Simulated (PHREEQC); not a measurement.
PHREEQC input (ion-association model, wateq4f.dat):

```
SOLUTION 1
  temp 20
  units mmol/kgw
  pH 3.03
  pe 8.5
  Na 5.49
  K 0.357
  Ca 1.66
  Mg 0.439
  Cl 0.386
  S(6) 5.76
  Sr 0.00108
  Cu(2) 0.0207
  Zn 0.0564
END
```

Output:

```
Initial solution 1.

-----------------------------Solution composition------------------------------

	Elements           Molality       Moles

	Ca                1.660e-03   1.660e-03
	Cl                3.860e-04   3.860e-04
	Cu(2)             2.070e-05   2.070e-05
	K                 3.570e-04   3.570e-04
	Mg                4.390e-04   4.390e-04
	Na                5.490e-03   5.490e-03
	S(6)              5.760e-03   5.760e-03
	Sr                1.080e-06   1.080e-06
	Zn                5.640e-05   5.640e-05

----------------------------Description of solution----------------------------

                                       pH  =   3.030
                                       pe  =   8.500
                        Activity of water  =   1.000
                 Ionic strength (mol/kgw)  =   1.667e-02
                       Mass of water (kg)  =   1.000e+00
                 Total alkalinity (eq/kg)  =  -1.315e-03
                       Temperature (°C)  =  20.00
                  Electrical balance (eq)  =  -3.895e-04
 Percent error, 100*(Cat-|An|)/(Cat+|An|)  =  -1.90
                               Iterations  =   4
                                  Total H  = 1.110137e+02
                                  Total O  = 5.552926e+01

----------------------------Distribution of species----------------------------

                                               Log       Log       Log    mole V
   Species          Molality    Activity  Molality  Activity     Gamma  cm³/mol

   H+              1.041e-03   9.333e-04    -2.983    -3.030    -0.047      0.00
   OH-             8.291e-12   7.273e-12   -11.081   -11.138    -0.057     (0)
   H2O             5.551e+01   9.998e-01     1.744    -0.000     0.000     18.05
Ca            1.660e-03
   Ca+2            1.236e-03   7.569e-04    -2.908    -3.121    -0.213     (0)
   CaSO4           4.218e-04   4.234e-04    -3.375    -3.373     0.002     (0)
   CaHSO4+         2.478e-06   2.182e-06    -5.606    -5.661    -0.055     (0)
   CaOH+           1.517e-13   1.346e-13   -12.819   -12.871    -0.052     (0)
Cl            3.860e-04
   Cl-             3.860e-04   3.388e-04    -3.413    -3.470    -0.057     (0)
   ZnCl+           2.028e-08   1.784e-08    -7.693    -7.749    -0.056     (0)
   CuCl+           7.628e-09   6.708e-09    -8.118    -8.173    -0.056     (0)
   ZnCl2           6.176e-12   6.200e-12   -11.209   -11.208     0.002     (0)
   CuCl2           1.151e-12   1.155e-12   -11.939   -11.937     0.002     (0)
   ZnOHCl          2.930e-13   2.942e-13   -12.533   -12.531     0.002     (0)
   ZnCl3-          2.600e-15   2.286e-15   -14.585   -14.641    -0.056     (0)
   CuCl3-          1.443e-18   1.269e-18   -17.841   -17.897    -0.056     (0)
   ZnCl4-2         6.124e-19   3.728e-19   -18.213   -18.429    -0.216     (0)
   CuCl4-2         3.146e-24   1.915e-24   -23.502   -23.718    -0.216     (0)
Cu(2)         2.070e-05
   Cu+2            1.524e-05   9.436e-06    -4.817    -5.025    -0.208     (0)
   CuSO4           5.448e-06   5.469e-06    -5.264    -5.262     0.002     (0)
   CuCl+           7.628e-09   6.708e-09    -8.118    -8.173    -0.056     (0)
   CuOH+           1.150e-10   1.011e-10    -9.939    -9.995    -0.056     (0)
   CuCl2           1.151e-12   1.155e-12   -11.939   -11.937     0.002     (0)
   Cu(OH)2         2.254e-13   2.262e-13   -12.647   -12.645     0.002     (0)
   Cu2(OH)2+2      4.491e-15   2.699e-15   -14.348   -14.569    -0.221     (0)
   CuCl3-          1.443e-18   1.269e-18   -17.841   -17.897    -0.056     (0)
   Cu(OH)3-        1.659e-23   1.460e-23   -22.780   -22.836    -0.055     (0)
   CuCl4-2         3.146e-24   1.915e-24   -23.502   -23.718    -0.216     (0)
   Cu(OH)4-2       5.195e-33   3.121e-33   -32.284   -32.506    -0.221     (0)
H(0)          1.292e-26
   H2              6.461e-27   6.486e-27   -26.190   -26.188     0.002     (0)
K             3.570e-04
   K+              3.504e-04   3.076e-04    -3.455    -3.512    -0.057     (0)
   KSO4-           6.572e-06   5.815e-06    -5.182    -5.235    -0.053     (0)
Mg            4.390e-04
   Mg+2            3.198e-04   1.979e-04    -3.495    -3.704    -0.209     (0)
   MgSO4           1.192e-04   1.196e-04    -3.924    -3.922     0.002     (0)
   MgOH+           5.471e-13   4.862e-13   -12.262   -12.313    -0.051     (0)
Na            5.490e-03
   Na+             5.413e-03   4.774e-03    -2.267    -2.321    -0.055     (0)
   NaSO4-          7.698e-05   6.811e-05    -4.114    -4.167    -0.053     (0)
O(0)          0.000e+00
   O2              0.000e+00   0.000e+00   -41.647   -41.645     0.002     (0)
S(6)          5.760e-03
   SO4-2           4.838e-03   2.940e-03    -2.315    -2.532    -0.216     (0)
   CaSO4           4.218e-04   4.234e-04    -3.375    -3.373     0.002     (0)
   HSO4-           2.720e-04   2.397e-04    -3.565    -3.620    -0.055     (0)
   MgSO4           1.192e-04   1.196e-04    -3.924    -3.922     0.002     (0)
   NaSO4-          7.698e-05   6.811e-05    -4.114    -4.167    -0.053     (0)
   ZnSO4           1.616e-05   1.622e-05    -4.792    -4.790     0.002     (0)
   KSO4-           6.572e-06   5.815e-06    -5.182    -5.235    -0.053     (0)
   CuSO4           5.448e-06   5.469e-06    -5.264    -5.262     0.002     (0)
   CaHSO4+         2.478e-06   2.182e-06    -5.606    -5.661    -0.055     (0)
   Zn(SO4)2-2      6.710e-07   4.032e-07    -6.173    -6.394    -0.221     (0)
   SrSO4           2.682e-07   2.692e-07    -6.572    -6.570     0.002     (0)
Sr            1.080e-06
   Sr+2            8.118e-07   4.986e-07    -6.091    -6.302    -0.212     (0)
   SrSO4           2.682e-07   2.692e-07    -6.572    -6.570     0.002     (0)
   SrOH+           3.102e-17   2.740e-17   -16.508   -16.562    -0.054     (0)
Zn            5.640e-05
   Zn+2            3.955e-05   2.448e-05    -4.403    -4.611    -0.208     (0)
   ZnSO4           1.616e-05   1.622e-05    -4.792    -4.790     0.002     (0)
   Zn(SO4)2-2      6.710e-07   4.032e-07    -6.173    -6.394    -0.221     (0)
   ZnCl+           2.028e-08   1.784e-08    -7.693    -7.749    -0.056     (0)
   ZnOH+           2.221e-11   1.955e-11   -10.654   -10.709    -0.055     (0)
   ZnCl2           6.176e-12   6.200e-12   -11.209   -11.208     0.002     (0)
   ZnOHCl          2.930e-13   2.942e-13   -12.533   -12.531     0.002     (0)
   ZnCl3-          2.600e-15   2.286e-15   -14.585   -14.641    -0.056     (0)
   Zn(OH)2         3.523e-16   3.536e-16   -15.453   -15.451     0.002     (0)
   ZnCl4-2         6.124e-19   3.728e-19   -18.213   -18.429    -0.216     (0)
   Zn(OH)3-        1.361e-24   1.198e-24   -23.866   -23.922    -0.055     (0)
   Zn(OH)4-2       3.385e-34   2.034e-34   -33.470   -33.692    -0.221     (0)

------------------------------Saturation indices-------------------------------

  Phase               SI** log IAP   log K(293 K,   1 atm)

  Antlerite       -13.78     -5.49    8.29  Cu3(OH)4SO4
  Atacamite       -12.00     -4.43    7.57  Cu2(OH)3Cl
  Bianchite        -5.38     -7.14   -1.76  ZnSO4:6H2O
  Brochantite     -19.79     -4.45   15.34  Cu4(OH)6SO4
  Brucite         -14.82      2.36   17.18  Mg(OH)2
  Celestite        -2.21     -8.83   -6.62  SrSO4
  Chalcanthite     -4.90     -7.56   -2.66  CuSO4:5H2O
  Cu(OH)2          -7.80      1.03    8.83  Cu(OH)2
  CuOCuSO4        -18.50     -6.52   11.97  CuO:CuSO4
  CuSO4           -10.79     -7.56    3.24  CuSO4
  Epsomite         -4.06     -6.24   -2.18  MgSO4:7H2O
  Goslarite        -5.14     -7.14   -2.00  ZnSO4:7H2O
  Gypsum           -1.07     -5.65   -4.58  CaSO4:2H2O
  H2(g)           -23.06    -26.19   -3.13  H2
  H2O(g)           -1.64     -0.00    1.64  H2O
  Halite           -7.36     -5.79    1.57  NaCl
  Langite         -21.74     -4.45   17.29  Cu4(OH)6SO4:H2O
  Melanothallite  -15.85    -11.97    3.88  CuCl2
  Mirabilite       -5.82     -7.18   -1.35  Na2SO4:10H2O
  O2(g)           -38.79    -41.65   -2.85  O2
  Portlandite     -20.25      2.94   23.19  Ca(OH)2
  Tenorite         -6.78      1.03    7.81  CuO
  Thenardite       -7.00     -7.17   -0.17  Na2SO4
  Zincite(c)       -9.96      1.45   11.41  ZnO
  Zincosite       -10.39     -7.14    3.25  ZnSO4
  Zn(OH)2-a       -11.00      1.45   12.45  Zn(OH)2
  Zn(OH)2-b       -10.30      1.45   11.75  Zn(OH)2
  Zn(OH)2-c       -10.75      1.45   12.20  Zn(OH)2
  Zn(OH)2-e       -10.05      1.45   11.50  Zn(OH)2
  Zn(OH)2-g       -10.26      1.45   11.71  Zn(OH)2
  Zn2(OH)2SO4     -13.19     -5.69    7.50  Zn2(OH)2SO4
  Zn2(OH)3Cl      -18.80     -3.60   15.20  Zn2(OH)3Cl
  Zn3O(SO4)2      -32.63    -12.84   19.80  ZnO:2ZnSO4
  Zn4(OH)6SO4     -31.20     -2.80   28.40  Zn4(OH)6SO4
  Zn5(OH)8Cl2     -44.26     -5.76   38.50  Zn5(OH)8Cl2
  ZnCl2           -18.80    -11.55    7.25  ZnCl2
  ZnMetal         -47.83    -21.61   26.22  Zn
  ZnO(a)           -9.86      1.45   11.31  ZnO
  ZnSO4:H2O        -6.71     -7.14   -0.44  ZnSO4:H2O

**For a gas, SI = log10(fugacity). Fugacity = pressure * phi / 1 atm.
  For ideal gases, phi = 1.
```

Precipitation was switched off in this run. Species that the database lacks are ignored. Rows of some solids may be left out of the saturation table.
